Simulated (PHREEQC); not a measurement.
Part of a PHREEQC output (ion-association model, wateq4f.dat) (species under 1e-09 mol/kgw left out):

```
Initial solution 1.

-----------------------------Solution composition------------------------------

	Elements           Molality       Moles

	F                 1.950e-02   1.950e-02
	P                 4.900e-03   4.900e-03
	Tma               1.100e-02   1.100e-02

----------------------------Description of solution----------------------------

                                       pH  =   2.881      Charge balance
                                       pe  =   4.000
                        Activity of water  =   0.999
                 Ionic strength (mol/kgw)  =   1.245e-02
                       Mass of water (kg)  =   1.000e+00
                 Total alkalinity (eq/kg)  =  -1.340e-02
                       Temperature (°C)  =   6.70
                  Electrical balance (eq)  =  -1.425e-14
 Percent error, 100*(Cat-|An|)/(Cat+|An|)  =  -0.00
                               Iterations  =   8
                                  Total H  = 1.110356e+02
                                  Total O  = 5.552582e+01

----------------------------Distribution of species----------------------------

                                               Log       Log       Log    mole V
   Species          Molality    Activity  Molality  Activity     Gamma  cm³/mol

   H+              1.448e-03   1.316e-03    -2.839    -2.881    -0.042      0.00
   H2O             5.551e+01   9.994e-01     1.744    -0.000     0.000     18.02
F             1.950e-02
   HF              1.010e-02   1.013e-02    -1.996    -1.994     0.001     (0)
   F-              7.886e-03   7.044e-03    -2.103    -2.152    -0.049     (0)
   H2F2            5.019e-04   5.033e-04    -3.299    -3.298     0.001     (0)
   HF2-            2.545e-04   2.273e-04    -3.594    -3.643    -0.049     (0)
P             4.900e-03
   H2PO4-          4.307e-03   3.872e-03    -2.366    -2.412    -0.046     (0)
   H3PO4           5.928e-04   5.945e-04    -3.227    -3.226     0.001     (0)
   HPO4-2          2.521e-07   1.638e-07    -6.598    -6.786    -0.187     (0)
Tma           1.100e-02
   Tma+            1.100e-02   9.843e-03    -1.959    -2.007    -0.048     (0)

------------------------------Saturation indices-------------------------------

  Phase               SI** log IAP   log K(279 K,   1 atm)

  H2(g)           -13.76    -16.83   -3.07  H2
  H2O(g)           -2.01     -0.00    2.01  H2O
  O2(g)           -62.29    -65.02   -2.73  O2

**For a gas, SI = log10(fugacity). Fugacity = pressure * phi / 1 atm.
  For ideal gases, phi = 1.
```

Q: What share of the P does its main species hold, and what mean charge does dissolved P carry?

A: H2PO4- holds 88 % of the P; over all its species the charge per P is -0.88.

This is a speciation only: nothing precipitates in the calculation. Complexes and solids missing from the database can't appear. (CH3)4N+ isn't in the database: it is added as a free cation with an ion size of 4 Å. wateq4f.dat counts part of the HF as a dimer, H2F2, which phreeqc.dat doesn't know; its constant is uncertain. H3PO4, which wateq4f.dat lacks, is added to it with the constant of phreeqc.dat. At this temperature some constants are extrapolated from 25 °C, and those without enthalpy data are left unchanged. Rows of some solids may be left out of the saturation table. The pe isn't typed and stays at its default of 4, so the indices of metals, sulfur and redox gases mean little. Solids whose constants lack an enthalpy keep their 25 °C log K in the table.
